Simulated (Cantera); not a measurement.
Standard-state values (1 bar) from the NASA 1993 polynomials, evaluated with Cantera. Values are per mole of reaction as written; species without (g) are pure solids or liquids, kept so even where they would boil at 1 bar. VN, VO: taken at fixed stoichiometry.

Task: Between 448 and 1198 K, where is each reaction favourable under standard conditions?
- 5 H₂O₂(g) + 4 VN → 4 VO₂(g) + 5 H₂(g) + 2 N₂O(g)
- 2 VN + 2 V₂O₃ → N₂(g) + 6 VO
- 10 V + 4 N₂O(g) → 8 VN + V₂O₄

Result: 
- 5 H₂O₂(g) + 4 VN → 4 VO₂(g) + 5 H₂(g) + 2 N₂O(g): ΔG° is 409 kJ at 448 K and -217 kJ at 1198 K; it changes sign between 898 and 973 K. ΔH° is 766 kJ and ΔS° 821 J/K at 1198 K.
- 2 VN + 2 V₂O₃ → N₂(g) + 6 VO: ΔG° is 211 kJ at 448 K and 91 kJ at 1198 K; it stays positive (K < 1). ΔH° is 288 kJ and ΔS° 164 J/K at 1198 K.
- 10 V + 4 N₂O(g) → 8 VN + V₂O₄: ΔG° is -3151 kJ at 448 K and -2634 kJ at 1198 K; it stays negative (K > 1). ΔH° is -3426 kJ and ΔS° -661 J/K at 1198 K.
